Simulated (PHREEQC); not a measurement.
Make-up at 25 °C: 0.0017 mol HF, 0.0021 mol (CH3)4NF, 0.0019 mol H2SiF6 and 0.013 mol H3PO4 per kg of water. Closed to the air; pH follows from the charge balance.

All values are PHREEQC results (ion-association model, wateq4f.dat), not measurements.

Each row changes one thing in this solution. Precipitation was switched off in this run.

| case | pH | ionic strength (mol/kgw) | H2PO4- (mol/kgw) | H3PO4 (mol/kgw) | HF (mol/kgw) | F- (mol/kgw) | SI of Quartz (SiO2) |
|---|---|---|---|---|---|---|---|
| as made | 2.12 | 0.0123 | 0.00650 | 0.00650 | 0.00401 | 0.000396 | +0.05 |
| HF replaced by NH4F at the same molality | 2.18 | 0.0128 | 0.00699 | 0.00601 | 0.00389 | 0.000447 | +0.00 |
| temperature from 25 to 55 °C | 2.20 | 0.0103 | 0.00605 | 0.00695 | 0.00716 | 0.000481 | +0.40 |
| H3PO4 replaced by (NH4)2HPO4 at the same molality | 5.19 | 0.0283 | 0.0128 | 1.05e-5 | 0.000122 | 0.0148 | +1.25 |
| diluted 100-fold with water | 3.67 | 0.000241 | 0.000126 | 3.95e-6 | 3.67e-5 | 0.000115 | -0.74 |
| diluted 2-fold with water | 2.34 | 0.00668 | 0.00403 | 0.00247 | 0.00269 | 0.000433 | +0.31 |

Some of these states are supersaturated (in Quartz (slow to form), Chalcedony (slow to form), for instance). (CH3)4N+ isn't in the database: it is added as a free cation with an ion size of 4 Å. H3PO4, which wateq4f.dat lacks, is added to it with the constant of phreeqc.dat. At this temperature some constants are extrapolated from 25 °C, and those without enthalpy data are left unchanged. SiF6-2 is the database's only silicon fluoride.
